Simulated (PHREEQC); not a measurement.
Part of a PHREEQC output (ion-association model, wateq4f.dat) (species under 1e-09 mol/kgw left out):

```
Initial solution 1.

-----------------------------Solution composition------------------------------

	Elements           Molality       Moles

	C(4)              6.000e-03   6.000e-03
	K                 6.000e-03   6.000e-03

----------------------------Description of solution----------------------------

                                       pH  =   8.264      Charge balance
                                       pe  =   4.000
                        Activity of water  =   1.000
                 Ionic strength (mol/kgw)  =   6.064e-03
                       Mass of water (kg)  =   1.000e+00
                 Total alkalinity (eq/kg)  =   6.000e-03
                       Total CO2 (mol/kg)  =   6.000e-03
                       Temperature (°C)  =  25.00
                  Electrical balance (eq)  =   3.048e-16
 Percent error, 100*(Cat-|An|)/(Cat+|An|)  =   0.00
                               Iterations  =   6
                                  Total H  = 1.110183e+02
                                  Total O  = 5.552415e+01

----------------------------Distribution of species----------------------------

                                               Log       Log       Log    mole V
   Species          Molality    Activity  Molality  Activity     Gamma  cm³/mol

   OH-             1.998e-06   1.837e-06    -5.699    -5.736    -0.036     (0)
   H+              5.870e-09   5.449e-09    -8.231    -8.264    -0.032      0.00
   H2O             5.551e+01   9.998e-01     1.744    -0.000     0.000     18.07
C(4)          6.000e-03
   HCO3-           5.869e-03   5.416e-03    -2.231    -2.266    -0.035     (0)
   CO2             6.628e-05   6.637e-05    -4.179    -4.178     0.001     (0)
   CO3-2           6.429e-05   4.662e-05    -4.192    -4.331    -0.140     (0)
K             6.000e-03
   K+              6.000e-03   5.518e-03    -2.222    -2.258    -0.036     (0)

------------------------------Saturation indices-------------------------------

  Phase               SI** log IAP   log K(298 K,   1 atm)

  CO2(g)           -2.71     -4.18   -1.47  CO2
  H2(g)           -24.53    -27.68   -3.15  H2
  H2O(g)           -1.51     -0.00    1.51  H2O
  O2(g)           -34.13    -37.03   -2.89  O2

**For a gas, SI = log10(fugacity). Fugacity = pressure * phi / 1 atm.
  For ideal gases, phi = 1.
```

**Question.** What share of the C does its main species hold, and what mean charge does dissolved C carry?

**Answer.** HCO3- holds 98 % of the C; over all its species the charge per C is -1.00.

No solid was allowed to form. Species that the database lacks are ignored. Rows of some solids may be left out of the saturation table. The pe isn't typed and stays at its default of 4, so the indices of metals, sulfur and redox gases mean little.
